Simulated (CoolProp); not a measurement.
The fluid at 388.7 K and 10.8 MPa (liquid) is heated at constant pressure to 423.1 K. The same conditions are run with several fluids, on thermodynamics alone (safety and materials aside).

Model: reference Helmholtz-energy equation of state of each fluid (ethanol: Schroeder 2014; R1234ze(Z): Akasaka 2019; m-xylene: Zhou 2012; water: Wagner 2002; cyclopentane: Gedanitz 2015), in CoolProp.

| fluid | heat (kJ/kg) | final density (kg/m³) |
|---|---|---|
| ethanol | 120 | (withheld) |
| R1234ze(Z) | (withheld) | (withheld) |
| m-xylene | 71.0 | (withheld) |
| water | (withheld) | (withheld) |
| cyclopentane | (withheld) | 623 |

Problem. Some entries are withheld; supply them.

Solution. 
- ethanol, final density (kg/m³): 672
- R1234ze(Z), heat (kJ/kg): 52.7
- R1234ze(Z), final density (kg/m³): 903
- m-xylene, final density (kg/m³): 761
- water, heat (kJ/kg): 146
- water, final density (kg/m³): 923
- cyclopentane, heat (kJ/kg): 80.3
